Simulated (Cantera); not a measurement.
Feed: 1 mol CHF₃, 0.12 mol CH₄, 0.095 mol H₂, held at 3448.15 K and 0.0110 bar.

Method: chemical equilibrium by Gibbs-energy minimisation in Cantera with the NASA 1993 tables (ideal gas, pure condensed phases). Candidate condensed phases: C, C₆H₆, C₇H₈, C₈H₁₈; 95 gas species. Equilibrium is a limit: real reactors are often held back by kinetics, nucleation or transport.

Base state: F 0.448, HF 0.233, H 0.163, C 0.0556, C₃ 0.0463, CF 0.0342, C₂ 0.0173, H₂ 0.00106 (mole fractions); condensed: gas only.

Q: What changes in the equilibrium state with this change: CH₄ from 0.12 to 0.0089 mol?

A: 
```json
[
 {"species": "F", "before": "0.448", "after": "0.532"},
 {"species": "HF", "before": "0.233", "after": "0.197"},
 {"species": "H", "before": "0.163", "after": "0.116"},
 {"species": "CF", "before": "0.0342", "after": "0.0396"},
 {"species": "C₃", "before": "0.0463", "after": "0.0429"},
 {"species": "C₂", "before": "0.0173", "after": "0.0164"},
 {"species": "C", "before": "0.0556", "after": "0.0542"},
 {"species": "C₂H₂ (acetylene)", "before": "1.80e-5", "after": "8.68e-6"},
 {"species": "H₂", "before": "0.00106", "after": "0.000539"},
 {"species": "C₂H", "before": "0.000823", "after": "0.000557"},
 {"species": "CH", "before": "4.50e-5", "after": "3.12e-5"},
 {"species": "CF₂", "before": "0.000575", "after": "0.000789"}
]
```

Q: What changes in the equilibrium state with this change: CHF₃ replaced by CH₃F?

A: 
```tsv
species	before	after
H	0.163	0.635
HF	0.233	0.145
F	0.448	0.0718
H₂	0.00106	0.0162
CF	0.0342	0.00554
C₃	0.0463	0.0477
C₂	0.0173	0.0177
C	0.0556	0.0561
CF₂	0.000575	1.49e-5
C₂H₂ (acetylene)	1.80e-5	0.000279
C₂H	0.000823	0.00328
```
